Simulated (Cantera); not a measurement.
Charge: 1 mol SiC, 0.24 mol N2O, 4.7 mol N2.

Equilibrium computed with Cantera from the NASA thermochemical tables; the gas is ideal and each condensed phase is pure. Candidate condensed phases: C, Si, SiC, SiO2, Si2N2O, Si3N4; 34 gas species. Mutual solubility and eutectic melting of coexisting phases are not modelled. Equilibrium is a limit: real reactors are often held back by kinetics, nucleation or transport.

Q: What condenses at these points (T in °C, P in Pa): (900, 1.5); (950, 68000); (1450, 320); (1250, 22); (1150, 68000); (1250, 68000)?

A: 
```json
[
 {"T (°C)": "900", "P in Pa": "1.5", "condensed phases": "C + SiC + Si2N2O", "Si condensed (%)": "100.0"},
 {"T (°C)": "950", "P in Pa": "68000", "condensed phases": "C + Si2N2O + Si3N4", "Si condensed (%)": "100.0"},
 {"T (°C)": "1450", "P in Pa": "320", "condensed phases": "SiC", "Si condensed (%)": "88.0"},
 {"T (°C)": "1250", "P in Pa": "22", "condensed phases": "SiC + Si2N2O", "Si condensed (%)": "91.2"},
 {"T (°C)": "1150", "P in Pa": "68000", "condensed phases": "C + Si2N2O + Si3N4", "Si condensed (%)": "100.0"},
 {"T (°C)": "1250", "P in Pa": "68000", "condensed phases": "C + Si2N2O + Si3N4", "Si condensed (%)": "100.0"}
]
```
